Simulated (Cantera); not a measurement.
Input: 1 mol Pb, 5.1 mol NH3, 4.2 mol CO, held at 0.100 bar.

Points: T (K) = 873, 923, 973, 1023, 1073, 1123, 1173, 1223, 1273, 1323, 1373, 1423, 1473.

Cantera's Mixture.equilibrate('TP', solver="vcs", rtol=1e-11, max_steps=5000) on the NASA tables stopped like this:

```
ERROR: FAILURE its = 5001!

*******************************************************************************
CanteraError thrown by MultiPhase::equilibrate:
VCS solver failed. Return code: -1
*******************************************************************************
```

What got this run through?

One answer among several that fit: The failure is numerical, not chemical. The same input converged with solver="gibbs", rtol=1e-10, max_steps=50000, and the result passed a check of the equilibrium conditions:
```
log10 of partial pressures in bar; condensed amounts in mol
       T/K        H2        CO        N2        Pb       H2O       CO2       CH4     C(gr)     Pb(L)
       873    -1.287    -1.715    -1.712    -6.197    -2.373    -2.374    -2.922    0.9543    0.9999
       923    -1.282    -1.608    -1.733    -5.596    -2.701    -2.717    -3.197     0.451    0.9997
       973    -1.279    -1.563    -1.743    -5.058    -3.048    -3.125    -3.449    0.1821    0.9988
      1023    -1.278    -1.546    -1.748    -4.574    -3.387    -3.539    -3.680   0.07005    0.9962
      1073    -1.277    -1.540    -1.750    -4.136    -3.703    -3.931    -3.891   0.02675    0.9895
      1123    -1.277    -1.538    -1.752    -3.738    -3.995    -4.295    -4.086  0.009906    0.9737
      1173    -1.277    -1.538    -1.753    -3.375    -4.265    -4.630    -4.266  0.003149    0.9391
      1223    -1.279    -1.540    -1.755    -3.042    -4.516    -4.941    -4.434 0.0003173    0.8682
      1273    -1.283    -1.543    -1.760    -2.736    -4.696    -5.176    -4.648         0    0.7308
      1323    -1.290    -1.551    -1.767    -2.454    -4.841    -5.369    -4.884         0    0.4753
      1373    -1.304    -1.564    -1.781    -2.193    -4.959    -5.534    -5.143         0   0.01279
      1423    -1.304    -1.564    -1.781    -2.188    -5.022    -5.638    -5.384         0         0
      1473    -1.304    -1.564    -1.781    -2.188    -5.059    -5.713    -5.628         0         0
```

The gas is ideal and each condensed phase is pure.
